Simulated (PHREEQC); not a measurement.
Part of a PHREEQC output (ion-association model, phreeqc.dat) (species under 1e-09 mol/kgw left out):

```
Initial solution 1.

-----------------------------Solution composition------------------------------

	Elements           Molality       Moles

	Cl                6.500e-05   6.500e-05
	K                 8.200e-03   8.200e-03
	Na                2.001e-01   2.001e-01
	P                 1.082e-01   1.082e-01

----------------------------Description of solution----------------------------

                                       pH  =   7.677      Charge balance
                                       pe  =   4.000
    Specific Conductance (µS/cm,  70°C)  = 28612
                        Density (g/cm³)  =   0.99117
                               Volume (L)  =   1.02436
                        Activity of water  =   0.995
                 Ionic strength (mol/kgw)  =   2.916e-01
                       Mass of water (kg)  =   1.000e+00
                 Total alkalinity (eq/kg)  =   1.000e-01
                       Temperature (°C)  =  70.00
                  Electrical balance (eq)  =   2.632e-16
 Percent error, 100*(Cat-|An|)/(Cat+|An|)  =   0.00
                               Iterations  =  11
                                  Total H  = 1.111289e+02
                                  Total O  = 5.593903e+01

----------------------------Distribution of species----------------------------

                                               Log       Log       Log    mole V
   Species          Molality    Activity  Molality  Activity     Gamma  cm³/mol

   OH-             1.169e-05   7.648e-06    -4.932    -5.116    -0.184     -3.19
   H+              2.735e-08   2.101e-08    -7.563    -7.677    -0.114      0.00
   H2O             5.551e+01   9.948e-01     1.744    -0.002     0.000     18.43
Cl            6.500e-05
   Cl-             6.500e-05   4.328e-05    -4.187    -4.364    -0.177     18.45
K             8.200e-03
   K+              7.891e-03   5.215e-03    -2.103    -2.283    -0.180     10.35
   KHPO4-          3.085e-04   2.174e-04    -3.511    -3.663    -0.152     37.01
Na            2.001e-01
   Na+             1.920e-01   1.362e-01    -0.717    -0.866    -0.149      0.50
   NaHPO4-         8.057e-03   5.676e-03    -2.094    -2.246    -0.152     66.44
P             1.082e-01
   HPO4-2          9.155e-02   2.137e-02    -1.038    -1.670    -0.632      6.73
   H2PO4-          8.249e-03   5.811e-03    -2.084    -2.236    -0.152     33.06
   NaHPO4-         8.057e-03   5.676e-03    -2.094    -2.246    -0.152     66.44
   KHPO4-          3.085e-04   2.174e-04    -3.511    -3.663    -0.152     37.01
   PO4-3           3.730e-05   1.002e-06    -4.428    -5.999    -1.571    -22.94
   H3PO4           2.680e-08   2.866e-08    -7.572    -7.543     0.029     48.89

------------------------------Saturation indices-------------------------------

  Phase               SI** log IAP   log K(343 K,   1 atm)

  H2(g)           -23.54    -26.67   -3.14  H2
  H2O(g)           -0.52     -0.00    0.51  H2O
  Halite           -6.83     -5.23    1.60  NaCl
  O2(g)           -23.33    -26.42   -3.09  O2
  Sylvite          -7.74     -6.65    1.10  KCl

**For a gas, SI = log10(fugacity). Fugacity = pressure * phi / 1 atm.
  For ideal gases, phi = 1.
```

Problem. What share of the K does its main species hold, and what mean charge does dissolved K carry?

Solution. K+ holds 96 % of the K; over all its species the charge per K is 0.92.

Precipitation was switched off in this run. Constants without temperature data keep their 25 °C values here. Rows of some solids may be left out of the saturation table. The pe isn't typed and stays at its default of 4, so the indices of metals, sulfur and redox gases mean little. The printed conductance leaves out ions that have no diffusion coefficient in the database. Solids whose constants lack an enthalpy keep their 25 °C log K in the table.
